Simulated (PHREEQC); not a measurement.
## Acid mine or pickling water

Model water analysis in mg/kgw, 20 °C, pH 3.04, pe 10.6: Na 116; K 36.3; Ca 186; Mg 129; Cl 184; S(6) as SO4 839; Sr 18.9; Al 4.42; Si as SiO2 0.158; Ba 2.75; Ni 0.882.

Valence states are taken as typed.

The numbers come from PHREEQC with the ion-association model, wateq4f.dat.

```yaml
ionic_strength: 0.0336 mol/kgw
total_alkalinity: -1.34 meq/kg
charge_balance_error: 13.9 %
```

```
species  molality  activity   log γ
-------  --------  --------  ------
SO4-2     0.00579   0.00299  -0.287
Cl-       0.00519   0.00436  -0.076
Na+       0.00497   0.00421  -0.072
Mg+2      0.00400   0.00214  -0.272
Ca+2      0.00357   0.00188  -0.280
MgSO4     0.00131   0.00132   0.003
CaSO4     0.00106   0.00107   0.003
H+        0.00105  0.000912  -0.060
K+       0.000911  0.000765  -0.076
HSO4-    0.000282  0.000239  -0.073
Sr+2     0.000168   8.84e-5  -0.278
```

This is a speciation only: nothing precipitates in the calculation. Examples of supersaturated solids here: Barite. Others may be too.
